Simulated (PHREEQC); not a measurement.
Part of a PHREEQC output (ion-association model, wateq4f.dat) (species under 1e-09 mol/kgw left out):

```
Initial solution 1.

-----------------------------Solution composition------------------------------

	Elements           Molality       Moles

	As(5)             6.800e-07   6.800e-07
	F                 1.038e-02   1.038e-02
	S(6)              6.800e-06   6.800e-06
	Si                1.700e-03   1.700e-03

----------------------------Description of solution----------------------------

                                       pH  =   2.656      Charge balance
                                       pe  =   4.000
                        Activity of water  =   1.000
                 Ionic strength (mol/kgw)  =   3.073e-03
                       Mass of water (kg)  =   1.000e+00
                 Total alkalinity (eq/kg)  =  -1.039e-02
                       Temperature (°C)  =  59.00
                  Electrical balance (eq)  =   4.926e-12
 Percent error, 100*(Cat-|An|)/(Cat+|An|)  =   0.00
                               Iterations  =  11
                                  Total H  = 1.110238e+02
                                  Total O  = 5.551014e+01

----------------------------Distribution of species----------------------------

                                               Log       Log       Log    mole V
   Species          Molality    Activity  Molality  Activity     Gamma  cm³/mol

   H+              2.342e-03   2.206e-03    -2.631    -2.656    -0.026      0.00
   H2O             5.551e+01   9.998e-01     1.744    -0.000     0.000     18.31
As(5)         6.800e-07
   H2AsO4-         4.381e-07   4.107e-07    -6.358    -6.386    -0.028     (0)
   H3AsO4          2.418e-07   2.420e-07    -6.616    -6.616     0.000     (0)
F             1.038e-02
   HF              5.088e-03   5.092e-03    -2.293    -2.293     0.000     (0)
   F-              8.569e-04   8.027e-04    -3.067    -3.095    -0.028     (0)
   SiF6-2          7.267e-04   5.634e-04    -3.139    -3.249    -0.111     (0)
   HF2-            1.917e-05   1.795e-05    -4.717    -4.746    -0.028     (0)
   H2F2            1.837e-05   1.838e-05    -4.736    -4.736     0.000     (0)
S(6)          6.800e-06
   SO4-2           4.835e-06   3.747e-06    -5.316    -5.426    -0.111     (0)
   HSO4-           1.965e-06   1.843e-06    -5.707    -5.735    -0.028     (0)
Si            1.700e-03
   H4SiO4          9.733e-04   9.740e-04    -3.012    -3.011     0.000     (0)
   SiF6-2          7.267e-04   5.634e-04    -3.139    -3.249    -0.111     (0)

------------------------------Saturation indices-------------------------------

  Phase               SI** log IAP   log K(332 K,   1 atm)

  As2O5(cr)       -20.89    -13.23    7.66  As2O5
  Chalcedony        0.19     -3.01   -3.20  SiO2
  Cristobalite      0.16     -3.01   -3.17  SiO2
  H2(g)           -13.31    -16.59   -3.28  H2
  H2O(g)           -0.72     -0.00    0.72  H2O
  O2(g)           -46.28    -49.34   -3.06  O2
  Quartz            0.52     -3.01   -3.53  SiO2
  Silicagel        -0.33     -3.01   -2.68  SiO2
  SiO2(a)          -0.55     -3.01   -2.46  SiO2

**For a gas, SI = log10(fugacity). Fugacity = pressure * phi / 1 atm.
  For ideal gases, phi = 1.
```

Q: What share of the Si does its main species hold, and what mean charge does dissolved Si carry?

A: H4SiO4 holds 57 % of the Si; over all its species the charge per Si is -0.85.

No solid was allowed to form. The solution is supersaturated, for example in Quartz (slow to form), Chalcedony (slow to form), so a real one may precipitate; this is no full list. At this temperature some constants are extrapolated from 25 °C, and those without enthalpy data are left unchanged. SiF6-2 is the database's only silicon fluoride. Rows of some solids may be left out of the saturation table. The pe isn't typed and stays at its default of 4, so the indices of metals, sulfur and redox gases mean little. Solids whose constants lack an enthalpy keep their 25 °C log K in the table.
